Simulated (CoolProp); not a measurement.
A simple Rankine cycle with R1234ze(Z): condensing at 301.15 K, boiler at 2.02 MPa, turbine inlet 397.9 K, turbine efficiency 0.75, pump efficiency 0.6, no recuperator. Each further row changes one setting.

Model: reference Helmholtz-energy equation of state, Akasaka 2019, in CoolProp.

| case | thermal efficiency (%) | net work (kJ/kg) | heat in (kJ/kg) | turbine exit temperature (K) | volume ratio over the turbine |
|---|---|---|---|---|---|
| as stated | 13.2 | 34.1 | 259 | 323.2 | 12.1 |
| turbine inlet 417.9 K | 13.4 | 38.6 | 287 | 348.6 | 11.2 |
| condensing temperature 293.15 K | 14.3 | 38.5 | 269 | 316.9 | 15.9 |
| boiler pressure 1.41 MPa | 11.9 | 32.6 | 275 | 341.9 | 7.51 |
| turbine efficiency 0.65 | 11.3 | 29.2 | 259 | 328.5 | 12.3 |
